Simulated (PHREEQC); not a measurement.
4.5 g of hydrous ferric oxide (600 m²/g; 0.2 weak and 0.005 strong sites per Fe, Dzombak-Morel constants, diffuse double layer) in 1 kg of water with 0.05 mol/kgw of an inert sodium salt and 1.1e-05 mol/kgw NaH2PO4 and 2.7e-05 mol/kgw CdCl2, at 25 °C; the pH is set by adding NaOH or the inert anion's acid. O2 is buffered at 0.21 atm. The system is closed to CO2. No solid was allowed to form.

Base run: PHREEQC, ion-association model, wateq4f.dat. Each further column changes one thing. The table gives Cd sorbed (%).

| pH | base | no electrostatic term (-no_edl) | background salt from 0.05 to 0.005 mol/kgw | oxide from 4.5 to 22 g/kgw |
|---|---|---|---|---|
| 3 | 0.0 | 0.0 | 0.0 | 0.0 |
| 3.5 | 0.0 | 0.0 | 0.0 | 0.1 |
| 4 | 0.1 | 0.2 | 0.1 | 0.6 |
| 4.5 | 1.1 | 1.7 | 1.1 | 5.2 |
| 5 | 8.0 | 14.4 | 7.6 | 29.7 |
| 5.5 | 38.7 | 61.3 | 37.6 | 75.9 |
| 6 | 81.8 | 93.7 | 82.1 | 95.9 |
| 6.5 | 97.1 | 99.3 | 97.5 | 99.4 |
| 7 | 99.6 | 99.9 | 99.7 | 99.9 |
| 7.5 | 100.0 | 100.0 | 100.0 | 100.0 |
| 8 | 100.0 | 100.0 | 100.0 | 100.0 |
| 8.5 | 100.0 | 100.0 | 100.0 | 100.0 |
| 9 | 100.0 | 100.0 | 100.0 | 100.0 |

H3PO4, which wateq4f.dat lacks, is added to it with the constant of phreeqc.dat. The database has no phosphate complexes of Cd. The oxide is taken as insoluble; below pH 4 it would dissolve.
